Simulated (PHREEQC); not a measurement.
Part of a PHREEQC output (ion-association model, wateq4f.dat) (species under 1e-09 mol/kgw left out):

```
Initial solution 1.

-----------------------------Solution composition------------------------------

	Elements           Molality       Moles

	C(4)              1.400e-03   1.400e-03
	Cu(2)             1.900e-03   1.900e-03
	N(5)              1.400e-04   1.400e-04
	S(6)              1.900e-03   1.900e-03

----------------------------Description of solution----------------------------

                                       pH  =   3.907      Charge balance
                                       pe  =   4.000
                        Activity of water  =   1.000
                 Ionic strength (mol/kgw)  =   6.617e-03
                       Mass of water (kg)  =   1.000e+00
                 Total alkalinity (eq/kg)  =  -1.400e-04
                       Total CO2 (mol/kg)  =   1.400e-03
                       Temperature (°C)  =  25.00
                  Electrical balance (eq)  =   1.735e-18
 Percent error, 100*(Cat-|An|)/(Cat+|An|)  =   0.00
                               Iterations  =  11
                                  Total H  = 1.110126e+02
                                  Total O  = 5.551705e+01

----------------------------Distribution of species----------------------------

                                               Log       Log       Log    mole V
   Species          Molality    Activity  Molality  Activity     Gamma  cm³/mol

   H+              1.337e-04   1.238e-04    -3.874    -3.907    -0.033      0.00
   H2O             5.551e+01   9.999e-01     1.744    -0.000     0.000     18.07
C(4)          1.400e-03
   CO2             1.391e-03   1.393e-03    -2.857    -2.856     0.001     (0)
   HCO3-           5.442e-06   5.006e-06    -5.264    -5.301    -0.036     (0)
   CuHCO3+         3.193e-06   2.929e-06    -5.496    -5.533    -0.037     (0)
   CuCO3           1.187e-08   1.189e-08    -7.925    -7.925     0.001     (0)
Cu(2)         1.900e-03
   Cu+2            1.623e-03   1.168e-03    -2.790    -2.933    -0.143     (0)
   CuSO4           2.736e-04   2.740e-04    -3.563    -3.562     0.001     (0)
   CuHCO3+         3.193e-06   2.929e-06    -5.496    -5.533    -0.037     (0)
   CuOH+           1.028e-07   9.431e-08    -6.988    -7.025    -0.037     (0)
   CuCO3           1.187e-08   1.189e-08    -7.925    -7.925     0.001     (0)
   Cu2(OH)2+2      5.490e-09   3.892e-09    -8.260    -8.410    -0.149     (0)
   Cu(OH)2         1.589e-09   1.592e-09    -8.799    -8.798     0.001     (0)
N(5)          1.400e-04
   NO3-            1.400e-04   1.281e-04    -3.854    -3.892    -0.038     (0)
S(6)          1.900e-03
   SO4-2           1.611e-03   1.150e-03    -2.793    -2.939    -0.147     (0)
   CuSO4           2.736e-04   2.740e-04    -3.563    -3.562     0.001     (0)
   HSO4-           1.507e-05   1.384e-05    -4.822    -4.859    -0.037     (0)

------------------------------Saturation indices-------------------------------

  Phase               SI** log IAP   log K(298 K,   1 atm)

  Antlerite        -4.40      3.89    8.29  Cu3(OH)4SO4
  Azurite          -7.52     -3.77    3.75  Cu3(OH)2(CO3)2
  Brochantite      -6.57      8.77   15.34  Cu4(OH)6SO4
  Chalcanthite     -3.23     -5.87   -2.64  CuSO4:5H2O
  CO2(g)           -1.39     -2.86   -1.47  CO2
  Cu(OH)2          -3.76      4.88    8.64  Cu(OH)2
  Cu2(OH)3NO3      -7.28      1.96    9.24  Cu2(OH)3NO3
  CuCO3            -5.02    -14.65   -9.63  CuCO3
  CuOCuSO4        -12.52     -0.99   11.53  CuO:CuSO4
  CuSO4            -8.88     -5.87    3.01  CuSO4
  H2(g)           -15.81    -18.96   -3.15  H2
  H2O(g)           -1.51     -0.00    1.51  H2O
  Langite          -8.02      8.77   16.79  Cu4(OH)6SO4:H2O
  Malachite        -4.59      0.56    5.15  Cu2(OH)2CO3
  O2(g)           -51.56    -54.45   -2.89  O2
  Tenorite         -2.74      4.88    7.62  CuO

**For a gas, SI = log10(fugacity). Fugacity = pressure * phi / 1 atm.
  For ideal gases, phi = 1.
```

What share of the S does its main species hold, and what mean charge does dissolved S carry?

SO4-2 holds 85 % of the S; over all its species the charge per S is -1.70.

This is a speciation only: nothing precipitates in the calculation. Species that the database lacks are ignored. Rows of some solids may be left out of the saturation table. The pe isn't typed and stays at its default of 4, so the indices of metals, sulfur and redox gases mean little.
